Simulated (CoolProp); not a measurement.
A single-stage vapour-compression cycle with the fluid: evaporating at 225.15 K (dew point), condensing at 266.15 K (bubble point), superheat 2 K, subcooling 2 K, compressor efficiency 0.65, no pressure losses. The same conditions are run with several fluids, on thermodynamics alone (safety and materials aside).

Values from CoolProp's reference Helmholtz-energy equation of state of each fluid (ethane: Bücker 2006; hydrogen chloride: Thol 2018; C3F8 (R218): Lemmon 2006; R1123: Akasaka 2020; R1234ze(E): Thol 2016; propylene: Lemmon 2013).

| fluid | cooling COP | pressure ratio | discharge temperature (K) | refrigerating effect (kJ/kg) | volumetric capacity (kJ/m³) |
|---|---|---|---|---|---|
| ethane | ___ | 3.39 | 308.5 | ___ | 3360 |
| hydrogen chloride | ___ | 3.77 | 373.5 | 330 | 3990 |
| C3F8 (R218) | 2.76 | 5.54 | 269.0 | 71.6 | 438 |
| R1123 | ___ | 4.59 | 305.2 | 164 | 1440 |
| R1234ze(E) | 3.08 | 7.06 | 295.3 | 164 | 236 |
| propylene | 3.08 | 4.73 | 312.1 | ___ | ___ |

Task: Fill in the missing entries.

Result: 
- ethane, cooling COP: 2.78
- ethane, refrigerating effect (kJ/kg): 315
- hydrogen chloride, cooling COP: 2.84
- R1123, cooling COP: 2.96
- propylene, refrigerating effect (kJ/kg): 353
- propylene, volumetric capacity (kJ/m³): 811
